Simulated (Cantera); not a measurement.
Input (Python, Cantera) and output of one run.

```python
import numpy as np
import cantera as ct

gas_names = """
    O2 F2
""".split()
cond_names = """
    Cu(cr) CuF2(L) CuO(s) Cu2O(s)
""".split()


# ... load() reads the species with a 1 bar reference pressure and builds the phases ...
species = {s.name: s for s in load("nasa_gas.yaml", gas_names) + load("nasa_condensed.yaml", cond_names)}
T = 1275
g = {n: (s.thermo.h(T) - T * s.thermo.s(T)) / (ct.gas_constant * T * np.log(10)) for n, s in species.items()}
valid = cond_names  # the entries whose range holds T


def stable(la, lb):
    # potentials (over RT ln 10) of the two non-metals from log10 p(O2) and log10 p(F2) in bar
    mu = {}
    mu["O"] = (g["O2"] + la) / 2
    mu["F"] = (g["F2"] + lb) / 2
    cost = {}
    for n in valid:
        c = species[n].composition
        cost[n] = (g[n] - sum(c.get(e, 0) * m for e, m in mu.items())) / c["Cu"]
    return min(cost, key=cost.get)


results = []
for lb in [1, -0.4, -1.7, -3.1, -4.5, -5.8, -7.2, -8.5, -9.9, -11.3, -12.6, -14]:
    row = [stable(la, lb) for la in [-17, -16.2, -15.5, -14.7, -13.9, -13.1, -12.4, -11.6, -10.8, -10, -9.3, -8.5, -7.7, -7, -6.2, -5.4, -4.6, -3.9, -3.1, -2.3, -1.5, -0.8, 0]]
    results.append(row)
    print(f"{lb:6.1f}  " + " ".join(f"{valid.index(n):x}" for n in row))
print("key: " + ", ".join(f"{i:x} {n}" for i, n in enumerate(valid)))
```

Output:

```
   1.0  1 1 1 1 1 1 1 1 1 1 1 1 1 1 1 1 1 1 1 1 1 1 1
  -0.4  1 1 1 1 1 1 1 1 1 1 1 1 1 1 1 1 1 1 1 1 1 1 1
  -1.7  1 1 1 1 1 1 1 1 1 1 1 1 1 1 1 1 1 1 1 1 1 1 1
  -3.1  1 1 1 1 1 1 1 1 1 1 1 1 1 1 1 1 1 1 1 1 1 1 1
  -4.5  1 1 1 1 1 1 1 1 1 1 1 1 1 1 1 1 1 1 1 1 1 1 1
  -5.8  1 1 1 1 1 1 1 1 1 1 1 1 1 1 1 1 1 1 1 1 1 1 1
  -7.2  1 1 1 1 1 1 1 1 1 1 1 1 1 1 1 1 1 1 1 1 1 1 1
  -8.5  1 1 1 1 1 1 1 1 1 1 1 1 1 1 1 1 1 1 1 1 1 1 1
  -9.9  1 1 1 1 1 1 1 1 1 1 1 1 1 1 1 1 1 1 1 1 1 1 1
 -11.3  1 1 1 1 1 1 1 1 1 1 1 1 1 1 1 1 1 1 1 1 1 1 1
 -12.6  1 1 1 1 1 1 1 1 1 1 1 1 1 1 1 1 1 1 1 1 1 1 1
 -14.0  1 1 1 1 1 1 1 1 1 1 1 1 1 1 1 1 1 1 3 3 3 2 2
key: 0 Cu(cr), 1 CuF2(L), 2 CuO(s), 3 Cu2O(s)
```

Source: NASA polynomial tables (part measured, part estimated), evaluated in Cantera.
